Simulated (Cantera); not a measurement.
Mixture: C₂H₄ : O₂ : N₂ = 1 : 1.5 : 9 (molar parts), at 0.987 atm, adiabatic and at constant volume. Ignition delay is the time to a rise of 400 K.

Model: GRI-Mech 3.0 (53 species, 325 reactions), integrated in Cantera. GRI-Mech 3.0 was tuned for natural gas; its chemistry of ethylene as a main component is partial and can be far from experiment.

Problem. What does this change do: 0.79 parts H2O added?

Solution. 
| quantity | before | after |
|---|---|---|
| delay at 1150 K | 2.50 ms | 2.33 ms |
| delay at 1250 K | 0.227 ms | 0.212 ms |
| delay at 1350 K | 76.4 µs | 70.8 µs |
| delay at 1450 K | 41.6 µs | 39.2 µs |
| delay at 1550 K | 27.0 µs | 25.9 µs |
| delay at 1650 K | 19.2 µs | 18.7 µs |
| apparent activation energy between 1450 and 1650 K | 77 kJ/mol | 74 kJ/mol |

Problem. What does this change do: pressure from 0.987 atm to 0.711 atm?

Solution. 
```tsv
quantity	before	after
delay at 1150 K	2.50 ms	2.26 ms
delay at 1250 K	0.227 ms	0.254 ms
delay at 1350 K	76.4 µs	98.5 µs
delay at 1450 K	41.6 µs	55.8 µs
delay at 1550 K	27.0 µs	36.8 µs
delay at 1650 K	19.2 µs	26.4 µs
apparent activation energy between 1450 and 1650 K	77 kJ/mol	74 kJ/mol
```
